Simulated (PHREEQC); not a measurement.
A solution holds 0.68 mol/kgw H2SO4 and 0.24 mol/kgw SrCl2, at 25 °C. Closed to the air; pH follows from the charge balance.

All values are PHREEQC results (Pitzer model, pitzer.dat), not measurements.

Problem. The ionic strength comes out as 1.70 mol/kgw. What activity coefficients do SO4-2, Sr+2, HSO4-, Cl-, H+ get?

Solution. SO4-2 0.020, Sr+2 0.14, HSO4- 0.48, Cl- 0.58, H+ 1.1. Single-ion values are on the MacInnes scale.

Precipitation was switched off in this run. Examples of supersaturated solids here: Celestite. Others may be too. In brines, pH and single-ion activities rest on the MacInnes convention.
